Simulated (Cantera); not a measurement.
## Ignition delay

Mixture: 3.57 % C₂H₄, 17.9 % O₂, 78.6 % N₂, at 3750 Torr, adiabatic and at constant volume. Ignition delay is the time to a rise of 400 K.

Detailed kinetics in Cantera: GRI-Mech 3.0 (53 species, 325 reactions). GRI-Mech 3.0 was tuned for natural gas; its chemistry of ethylene as a main component is partial and can be far from experiment.

```csv
T0 (K),delay (ms)
1250,0.221
1325,0.0479
1400,0.0204
1475,0.0120
1550,0.00806
1625,0.00586
1700,0.00447
```

The apparent activation energy between 1550 and 1700 K comes out as 86 kJ/mol.
